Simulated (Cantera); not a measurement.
A perfectly stirred reactor is fed with 2.92 % C₂H₆, 20.4 % O₂, 76.7 % N₂, at 6.12 atm; it is adiabatic with a 650 K inlet, and is followed from long to short residence time, starting on the burning branch (τ in s: 0.17, 0.065, 0.025, 0.0097, 0.0038, 0.0015, 0.00056, 0.00022, 8.5e-05, 3.3e-05, 1.3e-05).

Cantera simulation using GRI-Mech 3.0 (53 species, 325 reactions); the numbers are that mechanism's predictions, not measurements.

x: mole fraction; the columns are a selection and need not sum to one.

```tsv
τ (s)	T (K)	x C₂H₆	x O₂	x CO	x C₂H	x CH₄
0.17	1789	3.64e-7	0.100	6.59e-5	2.63e-10	1.07e-7
0.065	1788	8.11e-7	0.101	0.000129	5.97e-10	1.79e-7
0.025	1786	1.69e-6	0.101	0.000253	1.25e-9	2.65e-7
0.0097	1783	?	0.101	?	?	?
0.0038	1777	6.53e-6	0.101	0.000935	4.30e-9	5.94e-7
0.0015	1767	1.26e-5	0.101	0.00178	6.95e-9	1.05e-6
0.00056	1748	2.59e-5	0.102	0.00359	1.03e-8	2.36e-6
0.00022	1712	?	0.104	?	?	?
8.5e-5	650	0.0292	0.204	<1e-12	<1e-12	<1e-12
3.3e-5	650	0.0292	0.204	<1e-12	<1e-12	<1e-12
1.3e-5	650	0.0292	0.204	<1e-12	<1e-12	<1e-12
```

Problem. Fill in the missing entries.

Solution. 
- 0.0097, x C₂H₆: 3.37e-6
- 0.0097, x CO: 0.000489
- 0.0097, x C₂H: 2.42e-9
- 0.0097, x CH₄: 3.84e-7
- 0.00022, x C₂H₆: 5.68e-5
- 0.00022, x CO: 0.00724
- 0.00022, x C₂H: 1.29e-8
- 0.00022, x CH₄: 6.94e-6
